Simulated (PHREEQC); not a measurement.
Part of a PHREEQC output (ion-association model, phreeqc.dat) (species under 1e-09 mol/kgw left out):

```
Initial solution 1.

-----------------------------Solution composition------------------------------

	Elements           Molality       Moles

	C(4)              5.600e-05   5.600e-05
	Cl                1.960e-03   1.960e-03
	Mg                1.210e-03   1.210e-03
	Na                1.120e-04   1.120e-04
	S(6)              2.300e-04   2.300e-04

----------------------------Description of solution----------------------------

                                       pH  =   8.521      Charge balance
                                       pe  =   4.000
    Specific Conductance (µS/cm,  60°C)  = 554
                        Density (g/cm³)  =   0.98330
                               Volume (L)  =   1.01711
                        Activity of water  =   1.000
                 Ionic strength (mol/kgw)  =   3.695e-03
                       Mass of water (kg)  =   1.000e+00
                 Total alkalinity (eq/kg)  =   1.120e-04
                       Total CO2 (mol/kg)  =   5.600e-05
                       Temperature (°C)  =  60.00
                  Electrical balance (eq)  =  -2.057e-14
 Percent error, 100*(Cat-|An|)/(Cat+|An|)  =  -0.00
                               Iterations  =   5
                                  Total H  = 1.110125e+02
                                  Total O  = 5.550736e+01

----------------------------Distribution of species----------------------------

                                               Log       Log       Log    mole V
   Species          Molality    Activity  Molality  Activity     Gamma  cm³/mol

   OH-             3.439e-05   3.202e-05    -4.464    -4.495    -0.031     -3.91
   H+              3.216e-09   3.015e-09    -8.493    -8.521    -0.028      0.00
   H2O             5.551e+01   9.999e-01     1.744    -0.000     0.000     18.32
C(4)          5.600e-05
   HCO3-           5.188e-05   4.843e-05    -4.285    -4.315    -0.030     25.82
   MgCO3           1.619e-06   1.621e-06    -5.791    -5.790     0.000    -17.09
   CO3-2           1.519e-06   1.154e-06    -5.818    -5.938    -0.120     -6.02
   MgHCO3+         6.809e-07   6.344e-07    -6.167    -6.198    -0.031      5.92
   CO2             2.847e-07   2.849e-07    -6.546    -6.545     0.000     36.19
   NaCO3-          1.168e-08   1.088e-08    -7.933    -7.963    -0.031     -0.05
   NaHCO3          2.378e-09   2.380e-09    -8.624    -8.623     0.000      1.80
Cl            1.960e-03
   Cl-             1.960e-03   1.826e-03    -2.708    -2.739    -0.031     18.09
Mg            1.210e-03
   Mg+2            1.130e-03   8.601e-04    -2.947    -3.065    -0.119    -23.06
   MgSO4           5.858e-05   5.863e-05    -4.232    -4.232     0.000      6.72
   MgOH+           1.875e-05   1.753e-05    -4.727    -4.756    -0.029     (0)
   MgCO3           1.619e-06   1.621e-06    -5.791    -5.790     0.000    -17.09
   MgHCO3+         6.809e-07   6.344e-07    -6.167    -6.198    -0.031      5.92
Na            1.120e-04
   Na+             1.119e-04   1.043e-04    -3.951    -3.982    -0.030     -0.24
   NaSO4-          8.868e-08   8.278e-08    -7.052    -7.082    -0.030     11.68
   NaCO3-          1.168e-08   1.088e-08    -7.933    -7.963    -0.031     -0.05
   NaHCO3          2.378e-09   2.380e-09    -8.624    -8.623     0.000      1.80
S(6)          2.300e-04
   SO4-2           1.713e-04   1.298e-04    -3.766    -3.887    -0.121     16.15
   MgSO4           5.858e-05   5.863e-05    -4.232    -4.232     0.000      6.72
   NaSO4-          8.868e-08   8.278e-08    -7.052    -7.082    -0.030     11.68

------------------------------Saturation indices-------------------------------

  Phase               SI** log IAP   log K(333 K,   1 atm)

  CO2(g)           -4.76     -6.55   -1.78  CO2
  H2(g)           -25.19    -28.33   -3.14  H2
  H2O(g)           -0.71     -0.00    0.71  H2O
  Halite           -8.32     -6.72    1.60  NaCl
  O2(g)           -22.55    -25.62   -3.06  O2

**For a gas, SI = log10(fugacity). Fugacity = pressure * phi / 1 atm.
  For ideal gases, phi = 1.
```

Q: What share of the S does its main species hold, and what mean charge does dissolved S carry?

A: SO4-2 holds 74 % of the S; over all its species the charge per S is -1.49.

Precipitation was switched off in this run. Species that the database lacks are ignored. Away from 25 °C the constants follow the database's enthalpies or fits; those with neither stay at their 25 °C values. Rows of some solids may be left out of the saturation table. The pe isn't typed and stays at its default of 4, so the indices of metals, sulfur and redox gases mean little. Solids whose constants lack an enthalpy keep their 25 °C log K in the table.
